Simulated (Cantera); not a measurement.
Cantera run:

```python
import numpy as np
import cantera as ct

gas_names = """
    NO2 N2O
""".split()
cond_names = """
    Ba(cr) Ba(L) BaO(s) BaO(L)
""".split()


# ... load() reads the species with a 1 bar reference pressure and builds the phases ...
species = {s.name: s for s in load("nasa_gas.yaml", gas_names) + load("nasa_condensed.yaml", cond_names)}
# Each term lists the table entries of one substance; the one whose range holds T is used.
reactions = {
    '3 Ba + 2 NO2(g) = 3 BaO + N2O(g)':
        [(-3, ['Ba(cr)', 'Ba(L)']), (-2, ['NO2']), (3, ['BaO(s)', 'BaO(L)']), (1, ['N2O'])],
}


def pick(names, T):
    return next(species[n] for n in names if species[n].thermo.min_temp <= T <= species[n].thermo.max_temp)


results = []
for label, terms in reactions.items():
    print(label)
    print("     T/K   dH/kJ  dS/(J/K)   dG/kJ   log10 K")
    for T in [423, 623, 823, 1023, 1223]:
        used = [(nu, pick(names, T)) for nu, names in terms]
        dH = sum(nu * s.thermo.h(T) for nu, s in used) / 1e6
        dS = sum(nu * s.thermo.s(T) for nu, s in used) / 1e3
        dG = dH - T * dS / 1e3
        logK = -dG * 1e6 / (ct.gas_constant * T * np.log(10))
        results.append((label, T, dH, dS, dG, logK, [s.name for _, s in used]))
        print(f"{T:8g} {dH:8.1f} {dS:8.1f} {dG:8.1f} {logK:8.2f}")
```

Output:

```
3 Ba + 2 NO2(g) = 3 BaO + N2O(g)
     T/K   dH/kJ  dS/(J/K)   dG/kJ   log10 K
     423  -1628.4   -223.4  -1533.9   189.41
     623  -1624.7   -216.2  -1490.0   124.92
     823  -1622.5   -213.1  -1447.1    91.84
    1023  -1645.3   -235.9  -1404.0    71.69
    1223  -1644.8   -235.4  -1356.9    57.95
```

Source: NASA polynomial tables (part measured, part estimated), evaluated in Cantera. Condensed species are held in their standard states even where they would react or evaporate.
